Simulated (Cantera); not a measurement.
Standard-state values (1 bar) from the NASA 1993 polynomials, evaluated with Cantera. Values are per mole of reaction as written; species without (g) are pure solids or liquids, kept so even where they would boil at 1 bar. VN, VO: taken at fixed stoichiometry.

Task: Between 1300 and 2300 K, where is each reaction favourable under standard conditions?
- V2O3 + VN → N(g) + 3 VO

Result: 
- V2O3 + VN → N(g) + 3 VO: ΔG° is 430 kJ at 1300 K and 259 kJ at 2300 K; it stays positive (K < 1). ΔH° is 789 kJ and ΔS° 230 J/K at 2300 K.
